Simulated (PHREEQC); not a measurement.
# Spent oxide etchant

A solution holds 0.0021 mol/kgw HF, 0.0023 mol/kgw (NH4)2SiF6, 0.052 mol/kgw H3BO3, 0.003 mol/kgw HCl and 0.0022 mol/kgw H3PO4, at 25 °C. Closed to the air; pH follows from the charge balance.

Equilibrium calculation in PHREEQC: ion-association model, wateq4f.dat.

Task: Give the saturation index SI = log(IAP/K) of Quartz (SiO2), SiO2(a) (SiO2), Chalcedony (SiO2), before anything precipitates. Which could form?

Result: Quartz +1.29; SiO2(a) +0.02; Chalcedony +0.86. Supersaturated: Quartz, SiO2(a), Chalcedony. (pH 2.41.)

H3PO4, which wateq4f.dat lacks, is added to it with the constant of phreeqc.dat. SiF6-2 is the database's only silicon fluoride. Real BF4- forms and hydrolyses slowly; the run takes it at equilibrium.
